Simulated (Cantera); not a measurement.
Input (Python, Cantera):

```python
import numpy as np
import cantera as ct

gas = ct.Solution("gri30.yaml")
gas.TPX = 1473, 100000, {'C2H4': 0.018, 'O2': 0.0078, 'N2': 1}
reactor = ct.IdealGasConstPressureReactor(gas, energy="off", clone=False)
net = ct.ReactorNet([reactor])
net.rtol, net.atol = 1e-08, 1e-18
show = ['C2H4', 'O2', 'CH4', 'C2H6', 'CO2']
times = np.geomspace(0.0002, 200, 13)

steps = ct.SolutionArray(gas, extra=["t"])
rows = []
print(f"{'t/s':>10s}{'T/K':>9s}{'P/Pa':>11s}" + "".join(f"{s:>11s}" for s in show))
for t in times:
    while net.time < t:
        t_next = net.step()
        steps.append(gas.state, t=t_next)
    rows.append([np.interp(t, steps.t, y) for y in (steps.T, steps.P, *steps(*show).X.T)])
    print(f"{t:10.3e}{rows[-1][0]:9.1f}{rows[-1][1]:11.4g}" + "".join(f"{x:11.3e}" for x in rows[-1][2:]))
rate = np.gradient(steps.T, steps.t)
print("integrator steps:", len(steps.t))
if steps.T.max() > steps.T[0] + 200:
    print(f"time of steepest temperature rise: {steps.t[rate.argmax()]:.4e} s")
gas.TPX = 1473, 100000, {'C2H4': 0.018, 'O2': 0.0078, 'N2': 1}
gas.equilibrate("TP")
print(f"equilibrium (TP): T = {gas.T:.1f} K  " + "  ".join(f"{s} {gas[s].X[0]:.3e}" for s in show))
```

Result:

```
       t/s      T/K       P/Pa       C2H4         O2        CH4       C2H6        CO2
 2.000e-04   1473.0      1e+05  1.350e-02  5.962e-03  1.401e-04  3.101e-05  4.617e-05
 6.325e-04   1473.0      1e+05  5.074e-03  2.049e-03  9.284e-04  7.245e-05  3.231e-04
 2.000e-03   1473.0      1e+05  1.744e-03  8.838e-04  1.284e-03  2.773e-05  4.172e-04
 6.325e-03   1473.0      1e+05  4.325e-04  3.826e-04  1.391e-03  1.059e-05  4.588e-04
 2.000e-02   1473.0      1e+05  1.248e-04  1.442e-04  1.434e-03  3.762e-06  4.863e-04
 6.325e-02   1473.0      1e+05  7.702e-05  4.140e-05  1.459e-03  1.115e-06  5.111e-04
 2.000e-01   1473.0      1e+05  6.968e-05  6.448e-06  1.464e-03  4.174e-07  5.410e-04
 6.325e-01   1473.0      1e+05  6.931e-05  9.195e-08  1.444e-03  3.157e-07  5.971e-04
 2.000e+00   1473.0      1e+05  7.046e-05  1.968e-13  1.382e-03  2.826e-07  7.092e-04
 6.325e+00   1473.0      1e+05  7.260e-05  8.920e-15  1.243e-03  2.208e-07  7.919e-04
 2.000e+01   1473.0      1e+05  7.556e-05  5.278e-15  1.045e-03  1.457e-07  6.659e-04
 6.325e+01   1473.0      1e+05  7.925e-05  1.351e-15  8.083e-04  7.753e-08  3.721e-04
 2.000e+02   1473.0      1e+05  8.237e-05  4.406e-17  5.159e-04  3.121e-08  7.300e-05
integrator steps: 2133
equilibrium (TP): T = 1473.0 K  C2H4 1.143e-05  O2 2.040e-25  CH4 1.536e-04  C2H6 2.956e-09  CO2 2.054e-09
```

Model: GRI-Mech 3.0 (53 species, 325 reactions), integrated in Cantera. GRI-Mech 3.0 was tuned for natural gas; its chemistry of ethylene as a main component is partial and can be far from experiment. GRI-Mech 3.0 stops at C3 and has no aromatics, soot or wall deposition, so with more carbon than oxygen in the feed, carbon stays in small species such as C2H2 where larger ones or solid carbon would form.
